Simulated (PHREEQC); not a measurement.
**Acid mine or pickling water: speciation**

Model water analysis in mg/kgw, 25 °C, pH 2.44, pe 10.4:

```tsv
constituent	mg/kgw
Na	96.8
K	1.06
Ca	152
Mg	88.3
Cl	28.7
S(6) as SO4	1180
Cd	53.3
Fe(3)	0.369
Al	0.0848
F	0.173
```

Valence states are taken as typed.

The numbers come from PHREEQC with the ion-association model, phreeqc.dat.

### Question
Give the saturation index SI = log(IAP/K) of Fluorite (CaF2), Fe(OH)3(a) (Fe(OH)3), Goethite (FeOOH), before anything precipitates. Which could form?

### Answer
Fluorite -4.25; Fe(OH)3(a) -4.59; Goethite +1.30. Supersaturated: Goethite. (pH 2.44.)

Fluoro complexes past AlF4- and FeF3 are missing from the database.
